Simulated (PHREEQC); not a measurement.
Part of a PHREEQC output (ion-association model, wateq4f.dat) (species under 1e-09 mol/kgw left out):

```
Initial solution 1.

-----------------------------Solution composition------------------------------

	Elements           Molality       Moles

	Cs                2.100e-02   2.100e-02
	F                 2.100e-02   2.100e-02
	S(6)              1.500e-01   1.500e-01

----------------------------Description of solution----------------------------

                                       pH  =   0.908      Charge balance
                                       pe  =   4.000
                        Activity of water  =   0.994
                 Ionic strength (mol/kgw)  =   2.018e-01
                       Mass of water (kg)  =   1.000e+00
                 Total alkalinity (eq/kg)  =  -3.000e-01
                       Temperature (°C)  =  25.00
                  Electrical balance (eq)  =  -1.768e-13
 Percent error, 100*(Cat-|An|)/(Cat+|An|)  =  -0.00
                               Iterations  =  10
                                  Total H  = 1.113124e+02
                                  Total O  = 5.610622e+01

----------------------------Distribution of species----------------------------

                                               Log       Log       Log    mole V
   Species          Molality    Activity  Molality  Activity     Gamma  cm³/mol

   H+              1.550e-01   1.236e-01    -0.810    -0.908    -0.098      0.00
   H2O             5.551e+01   9.941e-01     1.744    -0.003     0.000     18.07
Cs            2.100e-02
   Cs+             2.100e-02   1.567e-02    -1.678    -1.805    -0.127     (0)
F             2.100e-02
   HF              1.888e-02   1.978e-02    -1.724    -1.704     0.020     (0)
   H2F2            9.731e-04   1.019e-03    -3.012    -2.992     0.020     (0)
   F-              1.511e-04   1.067e-04    -3.821    -3.972    -0.151     (0)
   HF2-            1.147e-05   8.099e-06    -4.940    -5.092    -0.151     (0)
S(6)          1.500e-01
   HSO4-           1.242e-01   9.043e-02    -0.906    -1.044    -0.138     (0)
   SO4-2           2.583e-02   7.528e-03    -1.588    -2.123    -0.535     (0)

------------------------------Saturation indices-------------------------------

  Phase               SI** log IAP   log K(298 K,   1 atm)

  H2(g)            -9.82    -12.97   -3.15  H2
  H2O(g)           -1.51     -0.00    1.51  H2O
  O2(g)           -63.56    -66.45   -2.89  O2

**For a gas, SI = log10(fugacity). Fugacity = pressure * phi / 1 atm.
  For ideal gases, phi = 1.
```

What share of the F does its main species hold, and what mean charge does dissolved F carry?

HF holds 90 % of the F; over all its species the charge per F is -0.01.

This is a speciation only: nothing precipitates in the calculation. Complexes and solids missing from the database can't appear. wateq4f.dat counts part of the HF as a dimer, H2F2, which phreeqc.dat doesn't know; its constant is uncertain. Rows of some solids may be left out of the saturation table. The pe isn't typed and stays at its default of 4, so the indices of metals, sulfur and redox gases mean little.
